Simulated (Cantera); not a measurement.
A Cantera script and its output.

```python
import numpy as np
import cantera as ct

gas = ct.Solution("gri30.yaml")
gas.TPX = 648, 13332, {'C2H6': 1, 'O2': 4.27, 'N2': 16}
flame = ct.FreeFlame(gas, width=0.16)
flame.set_refine_criteria(ratio=3, slope=0.08, curve=0.16)
flame.transport_model = "unity-Lewis-number"
flame.solve(loglevel=0, auto=True)
z, T = flame.grid, flame.T
thick = (T[-1] - T[0]) / np.gradient(T, z).max()
show = ['C2H6', 'O2', 'CH2O', 'N2O', 'NO', 'C2H2']
print(f"laminar burning velocity  {flame.velocity[0] * 100:.3f} cm/s")
print(f"burnt temperature         {T[-1]:.1f} K")
print(f"thermal thickness         {thick * 1e3:.4f} mm")
print(f"grid points               {len(z)}")
z0 = z[flame.heat_release_rate.argmax()]
print(f"{'z/mm':>9s}{'T/K':>9s}{'u/(m/s)':>9s}" + "".join(f"{s:>11s}" for s in show))
rows = []
for k in (-3, -2, -1.5, -1, -0.5, -0.25, 0, 0.25, 0.5, 1, 2, 4, 8):
    zz = z0 + k * thick
    rows.append([k * thick, np.interp(zz, z, T), np.interp(zz, z, flame.velocity),
                 *(np.interp(zz, z, flame.X[gas.species_index(s)]) for s in show)])
    print(f"{rows[-1][0] * 1e3:9.3f}{rows[-1][1]:9.1f}{rows[-1][2]:9.3f}" + "".join(f"{x:11.3e}" for x in rows[-1][3:]))
```

It prints:

```
laminar burning velocity  127.736 cm/s
burnt temperature         2233.1 K
thermal thickness         2.2387 mm
grid points               155
     z/mm      T/K  u/(m/s)       C2H6         O2       CH2O        N2O         NO       C2H2
   -6.716    648.3    1.278  4.700e-02  2.007e-01  1.318e-06  3.007e-12  4.822e-10  1.104e-07
   -4.477    651.2    1.284  4.685e-02  2.004e-01  1.478e-05  3.373e-11  5.481e-09  1.238e-06
   -3.358    659.5    1.301  4.642e-02  1.995e-01  5.274e-05  1.205e-10  2.034e-08  4.422e-06
   -2.239    704.1    1.392  4.410e-02  1.944e-01  2.564e-04  5.910e-10  1.161e-07  2.170e-05
   -1.119    975.8    1.961  2.974e-02  1.632e-01  1.309e-03  3.567e-09  1.090e-06  1.311e-04
   -0.560   1304.6    2.677  1.318e-02  1.248e-01  1.579e-03  7.501e-09  2.654e-06  2.759e-04
    0.000   1661.0    3.483  9.551e-04  8.060e-02  6.735e-04  1.320e-08  4.974e-06  3.243e-04
    0.560   1771.2    3.731  3.430e-06  5.957e-02  3.576e-05  1.901e-08  7.319e-06  3.325e-05
    1.119   1792.7    3.774  4.426e-09  5.374e-02  8.560e-07  2.188e-08  8.759e-06  7.733e-07
    2.239   1819.6    3.825  2.042e-13  5.008e-02  2.381e-09  2.228e-08  1.069e-05  9.623e-10
    4.477   1858.0    3.895  1.052e-18  4.807e-02  8.371e-12  2.251e-08  1.416e-05  9.777e-14
    8.955   1913.4    3.993  2.252e-26  4.678e-02  6.876e-12  2.442e-08  2.093e-05  6.112e-20
   17.910   1986.2    4.122  4.274e-31  4.521e-02  5.797e-12  2.843e-08  3.515e-05  1.705e-23
```

Computed with Cantera and GRI-Mech 3.0 (53 species, 325 reactions). Unity Lewis numbers drop preferential diffusion, which matters most where H2 and H carry the flame. Burning velocities carry a grid error of a few per cent, more on coarse grids.
